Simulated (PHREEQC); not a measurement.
Consider water at 20 °C with 45 mmol/kgw KOH, 9.3 mmol/kgw Na2SiO3 and 0.26 mmol/kgw K3PO4. Closed to the air; pH follows from the charge balance.

Model: ion-association model, wateq4f.dat, run in PHREEQC.

Q: Give the saturation index SI = log(IAP/K) of SiO2(a) (SiO2), Quartz (SiO2), Chalcedony (SiO2), before anything precipitates. Which could form?

A: SiO2(a) -2.43; Quartz -1.12; Chalcedony -1.57. All of them are undersaturated. (pH 12.78.)

H3PO4, which wateq4f.dat lacks, is added to it with the constant of phreeqc.dat.
